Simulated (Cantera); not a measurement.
Mixture: C₂H₄ : O₂ : N₂ = 1 : 2.73 : 10.3 (molar parts), at 11.8 atm, adiabatic and at constant pressure. Ignition delay is the time to a rise of 400 K.

Cantera simulation using GRI-Mech 3.0 (53 species, 325 reactions); the numbers are that mechanism's predictions, not measurements. GRI-Mech 3.0 was tuned for natural gas; its chemistry of ethylene as a main component is partial and can be far from experiment. The pressure lies above the range GRI-Mech 3.0 was tuned for (to about 10 atm).

Q: Predict: delay at 1300 K; delay at 1400 K; delay at 1500 K; delay at 1600 K; delay at 1700 K; delay at 1800 K; apparent activation energy between 1600 and 1800 K.

A: 
| Quantity | Result |
|---|---|
| delay at 1300 K | 0.102 ms |
| delay at 1400 K | 16.0 µs |
| delay at 1500 K | 5.07 µs |
| delay at 1600 K | 2.64 µs |
| delay at 1700 K | 1.69 µs |
| delay at 1800 K | 1.19 µs |
| apparent activation energy between 1600 and 1800 K | 95 kJ/mol |
